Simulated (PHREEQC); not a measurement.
0.2 mol of SiO2(a) (SiO2) is brought to equilibrium with 1 kg of water holding 57 mmol/kgw LiCl, at 25 °C under several pressures of CO2. O2 is buffered at 0.21 atm. Names ending in (a), (am) or -a are amorphous solids. Solids allowed: SiO2(a). Others were left out.

Computed with PHREEQC (ion-association model, phreeqc.dat).

| log pCO2 (atm) | pH | dissolved Si (mol/kgw) | CO2 (mol/kgw) |
|---|---|---|---|
| -5 | 6.17 | 0.00191 | 3.36e-7 |
| -4.5 | 6.05 | 0.00191 | 1.06e-6 |
| -4 | 5.86 | 0.00191 | 3.36e-6 |
| -3.5 | 5.64 | 0.00191 | 1.06e-5 |
| -3 | 5.40 | 0.00191 | 3.36e-5 |
| -2 | 4.90 | 0.00191 | 0.000336 |
| -1.5 | 4.65 | 0.00191 | 0.00106 |
| -1 | 4.40 | 0.00191 | 0.00336 |
| -0.5 | 4.15 | 0.00191 | 0.0106 |
| 0 | 3.90 | 0.00191 | 0.0334 |

Complexes and solids missing from the database can't appear.
